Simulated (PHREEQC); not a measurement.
Part of a PHREEQC output (ion-association model, phreeqc.dat) (species under 1e-09 mol/kgw left out):

```
Initial solution 1.

-----------------------------Solution composition------------------------------

	Elements           Molality       Moles

	F                 2.240e-03   2.240e-03
	Na                9.400e-04   9.400e-04

----------------------------Description of solution----------------------------

                                       pH  =   3.461      Charge balance
                                       pe  =   4.000
    Specific Conductance (µS/cm,  45°C)  = 353
                        Density (g/cm³)  =   0.99026
                               Volume (L)  =   1.00990
                        Activity of water  =   1.000
                 Ionic strength (mol/kgw)  =   1.299e-03
                       Mass of water (kg)  =   1.000e+00
                 Total alkalinity (eq/kg)  =  -1.300e-03
                       Temperature (°C)  =  45.00
                  Electrical balance (eq)  =   3.676e-12
 Percent error, 100*(Cat-|An|)/(Cat+|An|)  =   0.00
                               Iterations  =   7
                                  Total H  = 1.110137e+02
                                  Total O  = 5.550622e+01

----------------------------Distribution of species----------------------------

                                               Log       Log       Log    mole V
   Species          Molality    Activity  Molality  Activity     Gamma  cm³/mol

   H+              3.598e-04   3.458e-04    -3.444    -3.461    -0.017      0.00
   H2O             5.551e+01   9.999e-01     1.744    -0.000     0.000     18.19
F             2.240e-03
   F-              1.294e-03   1.241e-03    -2.888    -2.906    -0.018     -1.41
   HF              9.350e-04   9.353e-04    -3.029    -3.029     0.000     13.21
   HF2-            5.176e-06   4.963e-06    -5.286    -5.304    -0.018     22.59
   NaF             6.430e-07   6.432e-07    -6.192    -6.192     0.000      7.85
Na            9.400e-04
   Na+             9.394e-04   9.010e-04    -3.027    -3.045    -0.018     -0.66
   NaF             6.430e-07   6.432e-07    -6.192    -6.192     0.000      7.85

------------------------------Saturation indices-------------------------------

  Phase               SI** log IAP   log K(318 K,   1 atm)

  H2(g)           -15.02    -18.15   -3.13  H2
  H2O(g)           -1.03     -0.00    1.03  H2O
  O2(g)           -47.02    -50.02   -3.01  O2

**For a gas, SI = log10(fugacity). Fugacity = pressure * phi / 1 atm.
  For ideal gases, phi = 1.
```

**Question.** What share of the F does its main species hold, and what mean charge does dissolved F carry?

**Answer.** F- holds 58 % of the F; over all its species the charge per F is -0.58.

This is a speciation only: nothing precipitates in the calculation. At this temperature some constants are extrapolated from 25 °C, and those without enthalpy data are left unchanged. Rows of some solids may be left out of the saturation table. The pe isn't typed and stays at its default of 4, so the indices of metals, sulfur and redox gases mean little. Solids whose constants lack an enthalpy keep their 25 °C log K in the table.
